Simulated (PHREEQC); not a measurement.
Dissolve 0.29 mol CuCl2 and 0.00024 mol HCl per kg of water at 25 °C. Closed to the air; pH follows from the charge balance.

All values are PHREEQC results (ion-association model, wateq4f.dat), not measurements.

**Question.** Give the saturation index SI = log(IAP/K) of Tenorite (CuO), Cu(OH)2 (Cu(OH)2), Atacamite (Cu2(OH)3Cl), before anything precipitates. Which could form?

**Answer.** Tenorite -1.52; Cu(OH)2 -2.55; Atacamite +0.64. Supersaturated: Atacamite. (pH 3.71.)

The ionic strength is past about 0.7 mol/kgw, beyond the range of this activity model, so the values are rough.
